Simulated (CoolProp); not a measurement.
A single-stage vapour-compression cycle with the fluid: evaporating at 212.15 K (dew point), condensing at 242.15 K (bubble point), superheat 2 K, subcooling 0 K, compressor efficiency 0.75, no pressure losses. The same conditions are run with several fluids, on thermodynamics alone (safety and materials aside).

Model: reference Helmholtz-energy equation of state of each fluid (propylene: Lemmon 2013; dimethyl ether: Wu 2011; R22: Kamei 1995; carbonyl sulfide: Lemmon 2006; propane: Lemmon 2009; R1123: Akasaka 2020), in CoolProp.

```
fluid             cooling COP  pressure ratio  discharge temperature (K)  refrigerating effect (kJ/kg)  volumetric capacity (kJ/m³)
----------------  -----------  --------------  -------------------------  ----------------------------  ---------------------------
propylene                4.74            3.86                      277.8                           390                          497
dimethyl ether           4.77            5.03                      286.4                           441                          176
R22                      4.71            4.44                      292.5                           214                          375
carbonyl sulfide         4.67            3.82                      307.9                           282                          577
propane                  4.76            3.99                      272.2                           380                          388
R1123                    4.65            3.77                      272.8                           187                          918
```
